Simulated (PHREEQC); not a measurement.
# Spent oxide etchant (model solution)

Make-up at 25 °C: 1.6 mmol/kgw NH4HF2, 0.036 mmol/kgw (NH4)2SiF6 and 180 mmol/kgw H3PO4. Closed to the air; pH follows from the charge balance.

All values are PHREEQC results (ion-association model, wateq4f.dat), not measurements.

Give the saturation index SI = log(IAP/K) of Chalcedony (SiO2), Quartz (SiO2), SiO2(a) (SiO2), before anything precipitates. Which could form?

Chalcedony -1.01; Quartz -0.58; SiO2(a) -1.85. All of them are undersaturated. (pH 1.51.)

H3PO4, which wateq4f.dat lacks, is added to it with the constant of phreeqc.dat. SiF6-2 is the database's only silicon fluoride.
